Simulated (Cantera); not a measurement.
A perfectly stirred reactor is fed with C2H6 : O2 : N2 = 0.005 : 0.039 : 1 (molar parts), equivalence ratio 0.45, at 0.990 bar; it is held at 1275 K, and followed from long to short residence time.

Model: GRI-Mech 3.0 (53 species, 325 reactions), integrated in Cantera. The temperature is held fixed by assumption; the heat of reaction is taken as removed at once.

Problem. What does this change do: pressure from 0.990 bar to 10.0 bar?

Solution. 
```csv
quantity,before,after
x(C2H6) at τ = 2.00 s,6.95e-7,1.17e-6
x(O2) at τ = 2.00 s,0.0206,0.0206
x(NO) at τ = 2.00 s,8.70e-7,6.70e-8
x(CH4) at τ = 2.00 s,1.98e-8,1.08e-7
x(H2) at τ = 2.00 s,3.22e-6,7.89e-7
x(C2H6) at τ = 39.0 ms,7.76e-6,2.08e-5
x(O2) at τ = 39.0 ms,0.0210,0.0215
x(NO) at τ = 39.0 ms,2.19e-7,4.16e-8
x(CH4) at τ = 39.0 ms,7.76e-7,2.18e-6
x(H2) at τ = 39.0 ms,5.39e-5,2.59e-5
```
